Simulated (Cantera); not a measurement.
Input (Python, Cantera):

```python
import numpy as np
import cantera as ct

gas = ct.Solution("gri30.yaml")
gas.TPX = 700, 100000, {'C2H4': 1, 'O2': 3.66, 'N2': 13.8}
flame = ct.FreeFlame(gas, width=0.04)
flame.set_refine_criteria(ratio=3, slope=0.08, curve=0.16)
flame.transport_model = "mixture-averaged"
flame.solve(loglevel=0, auto=True)
z, T = flame.grid, flame.T
thick = (T[-1] - T[0]) / np.gradient(T, z).max()
show = ['C2H4', 'O2', 'NO', 'H', 'HCN', 'CH2CO']
print(f"laminar burning velocity  {flame.velocity[0] * 100:.3f} cm/s")
print(f"burnt temperature         {T[-1]:.1f} K")
print(f"thermal thickness         {thick * 1e3:.4f} mm")
print(f"grid points               {len(z)}")
z0 = z[flame.heat_release_rate.argmax()]
print(f"{'z/mm':>9s}{'T/K':>9s}{'u/(m/s)':>9s}" + "".join(f"{s:>11s}" for s in show))
rows = []
for k in (-3, -2, -1.5, -1, -0.5, -0.25, 0, 0.25, 0.5, 1, 2, 4, 8):
    zz = z0 + k * thick
    rows.append([k * thick, np.interp(zz, z, T), np.interp(zz, z, flame.velocity),
                 *(np.interp(zz, z, flame.X[gas.species_index(s)]) for s in show)])
    print(f"{rows[-1][0] * 1e3:9.3f}{rows[-1][1]:9.1f}{rows[-1][2]:9.3f}" + "".join(f"{x:11.3e}" for x in rows[-1][3:]))
```

Result:

```
laminar burning velocity  306.886 cm/s
burnt temperature         2418.1 K
thermal thickness         0.2525 mm
grid points               163
     z/mm      T/K  u/(m/s)       C2H4         O2         NO          H        HCN      CH2CO
   -0.757    700.0    3.069  5.416e-02  1.982e-01  1.355e-12  1.320e-12  1.957e-13  4.790e-10
   -0.505    700.2    3.071  5.414e-02  1.981e-01  3.681e-11  2.348e-10  7.167e-12  2.305e-08
   -0.379    700.8    3.076  5.409e-02  1.979e-01  2.112e-10  4.383e-09  4.884e-11  1.860e-07
   -0.252    708.3    3.116  5.382e-02  1.969e-01  2.446e-09  2.301e-07  7.282e-10  3.663e-06
   -0.126    871.9    3.876  4.762e-02  1.826e-01  9.825e-08  8.806e-05  3.767e-08  3.151e-04
   -0.063   1225.3    5.534  3.045e-02  1.502e-01  5.394e-07  9.996e-04  2.360e-07  1.930e-03
    0.000   1620.3    7.440  8.871e-03  1.082e-01  1.954e-06  3.571e-03  9.114e-07  2.690e-03
    0.063   1829.7    8.463  8.250e-04  7.987e-02  4.609e-06  6.565e-03  1.418e-06  8.980e-04
    0.126   1889.8    8.739  2.967e-05  6.686e-02  7.230e-06  8.720e-03  8.353e-07  1.163e-04
    0.252   1939.3    8.922  2.647e-08  5.755e-02  1.119e-05  1.070e-02  1.243e-07  9.249e-07
    0.505   2008.0    9.172  7.074e-13  5.173e-02  1.828e-05  1.077e-02  2.989e-09  3.695e-10
    1.010   2094.2    9.503  1.271e-18  4.851e-02  3.194e-05  8.351e-03  1.111e-11  1.265e-14
    2.020   2191.6    9.877  6.306e-26  4.608e-02  5.855e-05  5.245e-03  3.310e-12  3.971e-19
```

Detailed kinetics in Cantera: GRI-Mech 3.0 (53 species, 325 reactions). GRI-Mech 3.0 was tuned for natural gas; its chemistry of ethylene as a main component is partial and can be far from experiment. Burning velocities carry a grid error of a few per cent, more on coarse grids.
